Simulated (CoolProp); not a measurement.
CHF3 (R23) at 293.15 K and 0.222 MPa is throttled through a valve to 0.0616 MPa with no heat exchange. Each further row changes one setting.

The numbers come from the reference Helmholtz-energy equation of state, Penoncello 2003 in CoolProp.

```json
[
 {"case": "as stated", "temperature change (K)": "…", "final density (kg/m³)": "…"},
 {"case": "outlet pressure 0.0185 MPa", "temperature change (K)": "…", "final density (kg/m³)": "…"},
 {"case": "outlet pressure 0.0801 MPa", "temperature change (K)": "…", "final density (kg/m³)": "…"}
]
```

Problem. Fill in the missing entries.

Solution. 
- as stated, temperature change (K): -2.2
- as stated, final density (kg/m³): 1.79
- outlet pressure 0.0185 MPa, temperature change (K): -2.8
- outlet pressure 0.0185 MPa, final density (kg/m³): 0.537
- outlet pressure 0.0801 MPa, temperature change (K): -1.9
- outlet pressure 0.0801 MPa, final density (kg/m³): 2.33
